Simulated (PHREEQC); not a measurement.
## Brine: an equilibrium model

Make-up at 10 °C: 1.3 mol KCl and 0.0039 mol Na2B4O7 per kg of water. Closed to the air; pH follows from the charge balance.

All values are PHREEQC results (Pitzer model, pitzer.dat), not measurements.

Q: Give the saturation index SI = log(IAP/K) of Halite (NaCl), Sylvite (KCl), before anything precipitates. Which could form?

A: Halite -3.97; Sylvite -0.96. All of them are undersaturated. (pH 8.98.)

In brines, pH and single-ion activities rest on the MacInnes convention. At this temperature some constants are extrapolated from 25 °C, and those without enthalpy data are left unchanged.

A positive SI says that a solid can form, not how fast.
